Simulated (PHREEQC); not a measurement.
Part of a PHREEQC output (ion-association model, phreeqc.dat) (species under 1e-09 mol/kgw left out):

```
Initial solution 1.

-----------------------------Solution composition------------------------------

	Elements           Molality       Moles

	B                 1.900e-02   1.900e-02
	F                 5.420e-03   5.420e-03
	N(-3)             2.200e-03   2.200e-03
	Si                1.700e-04   1.700e-04

----------------------------Description of solution----------------------------

                                       pH  =   3.479      Charge balance
                                       pe  =   4.000
    Specific Conductance (µS/cm,  25°C)  = 348
                        Density (g/cm³)  =   0.99758
                               Volume (L)  =   1.00372
                        Activity of water  =   1.000
                 Ionic strength (mol/kgw)  =   2.568e-03
                       Mass of water (kg)  =   1.000e+00
                 Total alkalinity (eq/kg)  =  -3.220e-03
                       Temperature (°C)  =  25.00
                  Electrical balance (eq)  =  -7.162e-15
 Percent error, 100*(Cat-|An|)/(Cat+|An|)  =  -0.00
                               Iterations  =  14
                                  Total H  = 1.110777e+02
                                  Total O  = 5.556169e+01

----------------------------Distribution of species----------------------------

                                               Log       Log       Log    mole V
   Species          Molality    Activity  Molality  Activity     Gamma  cm³/mol

   H+              3.496e-04   3.320e-04    -3.456    -3.479    -0.022      0.00
   H2O             5.551e+01   9.996e-01     1.744    -0.000     0.000     18.07
B             1.900e-02
   H3BO3           1.789e-02   1.790e-02    -1.747    -1.747     0.000     39.23
   BF2(OH)2-       4.692e-04   4.437e-04    -3.329    -3.353    -0.024     (0)
   BF4-            4.044e-04   3.825e-04    -3.393    -3.417    -0.024     (0)
   BF3OH-          2.260e-04   2.137e-04    -3.646    -3.670    -0.024     (0)
   BF(OH)3-        9.967e-06   9.427e-06    -5.001    -5.026    -0.024     (0)
   H2BO3-          3.281e-08   3.103e-08    -7.484    -7.508    -0.024     (0)
F             5.420e-03
   F-              1.399e-03   1.323e-03    -2.854    -2.879    -0.024     -1.30
   HF              6.582e-04   6.585e-04    -3.182    -3.181     0.000     12.50
   BF2(OH)2-       4.692e-04   4.437e-04    -3.329    -3.353    -0.024     (0)
   BF4-            4.044e-04   3.825e-04    -3.393    -3.417    -0.024     (0)
   BF3OH-          2.260e-04   2.137e-04    -3.646    -3.670    -0.024     (0)
   SiF6-2          1.861e-05   1.494e-05    -4.730    -4.826    -0.095     42.64
   BF(OH)3-        9.967e-06   9.427e-06    -5.001    -5.026    -0.024     (0)
   HF2-            3.534e-06   3.342e-06    -5.452    -5.476    -0.024     22.08
N(-3)         2.200e-03
   NH4+            2.200e-03   2.078e-03    -2.658    -2.682    -0.025     17.98
   NH3             3.565e-09   3.567e-09    -8.448    -8.448     0.000     24.42
Si            1.700e-04
   H4SiO4          1.514e-04   1.515e-04    -3.820    -3.820     0.000     52.08
   SiF6-2          1.861e-05   1.494e-05    -4.730    -4.826    -0.095     42.64

------------------------------Saturation indices-------------------------------

  Phase               SI** log IAP   log K(298 K,   1 atm)

  Chalcedony       -0.27     -3.82   -3.55  SiO2
  H2(g)           -15.01    -18.11   -3.10  H2
  H2O(g)           -1.50     -0.00    1.50  H2O
  NH3(g)          -10.24     -8.45    1.80  NH3
  O2(g)           -53.27    -56.16   -2.89  O2
  Quartz            0.16     -3.82   -3.98  SiO2
  SiO2(a)          -1.11     -3.82   -2.71  SiO2

**For a gas, SI = log10(fugacity). Fugacity = pressure * phi / 1 atm.
  For ideal gases, phi = 1.
```

**Question.** What share of the B does its main species hold, and what mean charge does dissolved B carry?

**Answer.** H3BO3 holds 94 % of the B; over all its species the charge per B is -0.06.

This is a speciation only: nothing precipitates in the calculation. The solution is supersaturated, for example in Quartz (slow to form), so a real one may precipitate; this is no full list. Species that the database lacks are ignored. SiF6-2 is the database's only silicon fluoride. Real BF4- forms and hydrolyses slowly; the run takes it at equilibrium. Rows of some solids may be left out of the saturation table. The pe isn't typed and stays at its default of 4, so the indices of metals, sulfur and redox gases mean little. The printed conductance leaves out ions that have no diffusion coefficient in the database.
